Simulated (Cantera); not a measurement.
A Cantera script and what it prints.

```python
import numpy as np
import cantera as ct

gas_names = """
    O3 CO2
""".split()
cond_names = """
    S(cr1) S(cr2) S(L) K2CO3(s) K2CO3(L) K2SO4(a) K2SO4(b) K2SO4(L)
""".split()


# ... load() reads the species with a 1 bar reference pressure and builds the phases ...
species = {s.name: s for s in load("nasa_gas.yaml", gas_names) + load("nasa_condensed.yaml", cond_names)}
# Each term lists the table entries of one substance; the one whose range holds T is used.
reactions = {
    'S + K2CO3 + O3(g) = K2SO4 + CO2(g)':
        [(-1, ['S(cr1)', 'S(cr2)', 'S(L)']), (-1, ['K2CO3(s)', 'K2CO3(L)']), (-1, ['O3']), (1, ['K2SO4(a)', 'K2SO4(b)', 'K2SO4(L)']), (1, ['CO2'])],
}


def pick(names, T):
    return next(species[n] for n in names if species[n].thermo.min_temp <= T <= species[n].thermo.max_temp)


results = []
for label, terms in reactions.items():
    print(label)
    print("     T/K   dH/kJ  dS/(J/K)   dG/kJ   log10 K")
    for T in [573, 623, 673, 723, 773, 823, 873, 923]:
        used = [(nu, pick(names, T)) for nu, names in terms]
        dH = sum(nu * s.thermo.h(T) for nu, s in used) / 1e6
        dS = sum(nu * s.thermo.s(T) for nu, s in used) / 1e3
        dG = dH - T * dS / 1e3
        logK = -dG * 1e6 / (ct.gas_constant * T * np.log(10))
        results.append((label, T, dH, dS, dG, logK, [s.name for _, s in used]))
        print(f"{T:8g} {dH:8.1f} {dS:8.1f} {dG:8.1f} {logK:8.2f}")
```

Result:

```
S + K2CO3 + O3(g) = K2SO4 + CO2(g)
     T/K   dH/kJ  dS/(J/K)   dG/kJ   log10 K
     573   -829.6    -53.1   -799.2    72.85
     623   -830.4    -54.5   -796.5    66.78
     673   -831.1    -55.5   -793.7    61.60
     723   -831.5    -56.1   -790.9    57.14
     773   -831.8    -56.4   -788.1    53.26
     823   -832.0    -56.7   -785.3    49.84
     873   -824.0    -47.4   -782.6    46.83
     923   -825.4    -49.0   -780.2    44.15
```

Standard-state values (1 bar) from the NASA 1993 polynomials, evaluated with Cantera. Condensed species are held in their standard states even where they would react or evaporate.
